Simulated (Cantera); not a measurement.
A closed system holds: 1 mol HMDSO, a varied amount of N2O, 3 mol H2, equilibrated at 2.80 mbar.

Cantera equilibrium calculation (NASA polynomials, part measured and part estimated; ideal gas, pure solids and liquids). Candidate condensed phases: C, C6H6, C7H8, C8H18, H2O, Si, SiC, SiO2, Si2N2O, Si3N4; 151 gas species. The feed counts by its element totals alone. Mutual solubility and eutectic melting of coexisting phases are not modelled. The tables hold silica as quartz up to 1696 K and as liquid above; real silica turns to tridymite and cristobalite and melts near 1996 K. Kinetics and transport are ignored.

Q: What condenses at these points (T in K, n(N2O) in mol): (1823, 7.6); (1023, 7.6); (1723, 9.1); (1923, 6.3); (1023, 23); (1023, 23); (1123, 5.3); (1523, 5.3)?

A: 
| T (K) | n(N2O) in mol | condensed phases | Si condensed (%) |
|---|---|---|---|
| 1823 | 7.6 | SiO2 | 16.7 |
| 1023 | 7.6 | C + SiO2 | 100.0 |
| 1723 | 9.1 | SiO2 | 90.0 |
| 1923 | 6.3 | SiC | 16.0 |
| 1023 | 23 | SiO2 | 100.0 |
| 1023 | 23 | SiO2 | 100.0 |
| 1123 | 5.3 | C + SiO2 + Si2N2O | 100.0 |
| 1523 | 5.3 | SiC + Si2N2O | 96.2 |
